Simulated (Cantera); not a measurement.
Cantera run:

```python
import numpy as np
import cantera as ct

gas_names = """
    NH3 N2O NbO2 H2 H2O2 N
""".split()
cond_names = """
    Nb2O5(s) Nb2O5(L) NbO(s) NbO(L)
""".split()


# ... load() reads the species with a 1 bar reference pressure and builds the phases ...
species = {s.name: s for s in load("nasa_gas.yaml", gas_names) + load("nasa_condensed.yaml", cond_names)}
# Each term lists the table entries of one substance; the one whose range holds T is used.
reactions = {
    'Nb2O5 + 2 NH3(g) = N2O(g) + 2 NbO2(g) + 3 H2(g)':
        [(-1, ['Nb2O5(s)', 'Nb2O5(L)']), (-2, ['NH3']), (1, ['N2O']), (2, ['NbO2']), (3, ['H2'])],
    '3 H2O2(g) + 4 NbO + 2 N(g) = 2 NH3(g) + 2 Nb2O5':
        [(-3, ['H2O2']), (-4, ['NbO(s)', 'NbO(L)']), (-2, ['N']), (2, ['NH3']), (2, ['Nb2O5(s)', 'Nb2O5(L)'])],
}


def pick(names, T):
    return next(species[n] for n in names if species[n].thermo.min_temp <= T <= species[n].thermo.max_temp)


results = []
for label, terms in reactions.items():
    print(label)
    print("     T/K   dH/kJ  dS/(J/K)   dG/kJ   log10 K")
    for T in [375, 575, 775, 975, 1175, 1375, 1575, 1775, 1975]:
        used = [(nu, pick(names, T)) for nu, names in terms]
        dH = sum(nu * s.thermo.h(T) for nu, s in used) / 1e6
        dS = sum(nu * s.thermo.s(T) for nu, s in used) / 1e3
        dG = dH - T * dS / 1e3
        logK = -dG * 1e6 / (ct.gas_constant * T * np.log(10))
        results.append((label, T, dH, dS, dG, logK, [s.name for _, s in used]))
        print(f"{T:8g} {dH:8.1f} {dS:8.1f} {dG:8.1f} {logK:8.2f}")
```

Result:

```
Nb2O5 + 2 NH3(g) = N2O(g) + 2 NbO2(g) + 3 H2(g)
     T/K   dH/kJ  dS/(J/K)   dG/kJ   log10 K
     375   1673.6    636.7   1434.8  -199.86
     575   1673.3    636.2   1307.5  -118.77
     775   1670.2    631.7   1180.6   -79.57
     975   1665.2    626.0   1054.8   -56.51
    1175   1658.5    619.8    930.3   -41.35
    1375   1650.7    613.7    806.9   -30.65
    1575   1642.2    607.9    684.8   -22.71
    1775   1633.0    602.4    563.8   -16.59
    1975   1508.0    532.9    455.5   -12.05
3 H2O2(g) + 4 NbO + 2 N(g) = 2 NH3(g) + 2 Nb2O5
     T/K   dH/kJ  dS/(J/K)   dG/kJ   log10 K
     375  -2748.3   -532.8  -2548.5   354.99
     575  -2745.4   -526.7  -2442.6   221.88
     775  -2740.6   -519.6  -2337.9   157.57
     975  -2734.9   -513.1  -2234.7   119.72
    1175  -2729.3   -507.8  -2132.6    94.80
    1375  -2724.1   -503.8  -2031.5    77.17
    1575  -2719.9   -500.8  -1931.0    64.04
    1775  -2716.7   -498.9  -1831.1    53.88
    1975  -2483.8   -369.2  -1754.7    46.41
```

Cantera with NASA thermochemical tables; ideal gases at 1 bar, condensed phases pure. NbO: taken at fixed stoichiometry. Condensed species are held in their standard states even where they would react or evaporate.
